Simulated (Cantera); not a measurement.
Cantera run:

```python
import numpy as np
import cantera as ct

gas_names = """
    CrO3 N2 NO N NO2
""".split()
cond_names = """
    CrN(s) Cr2O3(s) Cr2O3(L)
""".split()


# ... load() reads the species with a 1 bar reference pressure and builds the phases ...
species = {s.name: s for s in load("nasa_gas.yaml", gas_names) + load("nasa_condensed.yaml", cond_names)}
# Each term lists the table entries of one substance; the one whose range holds T is used.
reactions = {
    'CrO3(g) + 2 N2(g) = CrN + 3 NO(g)':
        [(-1, ['CrO3']), (-2, ['N2']), (1, ['CrN(s)']), (3, ['NO'])],
    '2 Cr2O3 + 7 N(g) = 3 NO2(g) + 4 CrN':
        [(-2, ['Cr2O3(s)', 'Cr2O3(L)']), (-7, ['N']), (3, ['NO2']), (4, ['CrN(s)'])],
}


def pick(names, T):
    return next(species[n] for n in names if species[n].thermo.min_temp <= T <= species[n].thermo.max_temp)


results = []
for label, terms in reactions.items():
    print(label)
    print("     T/K   dH/kJ  dS/(J/K)   dG/kJ   log10 K")
    for T in [748, 798, 848, 898, 948]:
        used = [(nu, pick(names, T)) for nu, names in terms]
        dH = sum(nu * s.thermo.h(T) for nu, s in used) / 1e6
        dS = sum(nu * s.thermo.s(T) for nu, s in used) / 1e3
        dG = dH - T * dS / 1e3
        logK = -dG * 1e6 / (ct.gas_constant * T * np.log(10))
        results.append((label, T, dH, dS, dG, logK, [s.name for _, s in used]))
        print(f"{T:8g} {dH:8.1f} {dS:8.1f} {dG:8.1f} {logK:8.2f}")
```

Output:

```
CrO3(g) + 2 N2(g) = CrN + 3 NO(g)
     T/K   dH/kJ  dS/(J/K)   dG/kJ   log10 K
     748    455.7     34.1    430.3   -30.05
     798    456.3     34.7    428.5   -28.05
     848    456.8     35.4    426.8   -26.29
     898    457.3     36.0    425.0   -24.72
     948    457.9     36.6    423.2   -23.32
2 Cr2O3 + 7 N(g) = 3 NO2(g) + 4 CrN
     T/K   dH/kJ  dS/(J/K)   dG/kJ   log10 K
     748  -1427.7   -411.4  -1119.9    78.21
     798  -1429.5   -413.9  -1099.3    71.95
     848  -1431.3   -416.0  -1078.5    66.43
     898  -1433.0   -417.9  -1057.7    61.52
     948  -1434.5   -419.6  -1036.7    57.12
```

Cantera with NASA thermochemical tables; ideal gases at 1 bar, condensed phases pure. Condensed species are held in their standard states even where they would react or evaporate.
